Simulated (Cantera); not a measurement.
SiO₂ + HBr + H₂ (oxide etching and cleaning by halides)

Charge: 1 mol SiO₂, 39 mol HBr, 13 mol H₂.

Equilibrium computed with Cantera from the NASA thermochemical tables; the gas is ideal and each condensed phase is pure. Candidate condensed phases: Br₂, H₂O, Si, SiO₂; 28 gas species. The tables' values for SiBr₃ are old estimates. The tables hold silica as quartz up to 1696 K and as liquid above; real silica turns to tridymite and cristobalite and melts near 1996 K. Rates play no part.

Stable condensed phases:

```
T in °C \ P in Pa
              1    5.2     27    140    720   3700  19000 100000
   1550       A      A      A      A      B      B      B      B
   1450       A      A      A      B      B      B      B      B
   1350       A      A      B      B      B      B      B      B
   1250       B      B      B      B      B      B      B      B
   1150       B      B      B      B      B      B      B      B
   1050       B      B      B      B      B      B      B      B
    950       B      B      B      B      B      B      B      B
    850       B      B      B      B      B      B      B      B
    750       B      B      B      B      B      B      B      B
    650       B      B      B      B      B      B      B      B
    550       B      B      B      B      B      B      B      B
```

A: gas only; B: SiO₂.
